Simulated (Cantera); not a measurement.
A closed system holds: 1 mol CO, 1.2 mol NH3, 1.3 mol H2, equilibrated at 0.0133 bar.

These are equilibrium values from Cantera (NASA tables, ideal gas, pure condensed phases), not measurements of a reactor. Candidate condensed phases: C, C6H6, C7H8, C8H18, H2O; 136 gas species. Rates play no part. All values below are at 1775 °C.

Base state: H2 0.647, CO 0.211, N2 0.127, H 0.0156, HCN 3.01e-5, H2O 2.99e-5 (mole fractions); condensed: gas only.

Q: What changes in the equilibrium state with this change: pressure from 0.0133 bar to 0.00150 bar?

A: 
| species | before | after |
|---|---|---|
| H2 | 0.647 | 0.622 |
| CO | 0.211 | 0.208 |
| N2 | 0.127 | 0.125 |
| H | 0.0156 | 0.0456 |
| H2O | 2.99e-5 | 9.59e-6 |
| HCN | 3.01e-5 | 9.72e-6 |
